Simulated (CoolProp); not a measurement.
A single-stage vapour-compression cycle with 1-butene: evaporating at 222.15 K (dew point), condensing at 274.15 K (bubble point), superheat 5 K, subcooling 5 K, compressor efficiency 0.9, no pressure losses. Each further row changes one setting.

Computed with CoolProp (reference Helmholtz-energy equation of state, Lemmon 2005). It is a short technical equation, of lower accuracy than the large ones.

```tsv
case	cooling COP	pressure ratio	discharge temperature (K)	refrigerating effect (kJ/kg)	volumetric capacity (kJ/m³)
as stated	3.31	11.4	303.9	340	119
evaporating temperature 227.15 K	…	8.51	300.1	…	159
condensing temperature 269.15 K	…	9.44	297.7	350	123
subcooling 10 K	…	11.4	303.9	350	123
superheat 15 K	…	11.4	…	…	119
compressor efficiency 0.8	2.94	11.4	…	340	119
```

**Question.** What belongs in the gaps?

**Answer.** 
- evaporating temperature 227.15 K, cooling COP: 3.82
- evaporating temperature 227.15 K, refrigerating effect (kJ/kg): 346
- condensing temperature 269.15 K, cooling COP: 3.73
- subcooling 10 K, cooling COP: 3.41
- superheat 15 K, cooling COP: 3.29
- superheat 15 K, discharge temperature (K): 314.6
- superheat 15 K, refrigerating effect (kJ/kg): 353
- compressor efficiency 0.8, discharge temperature (K): 311.9
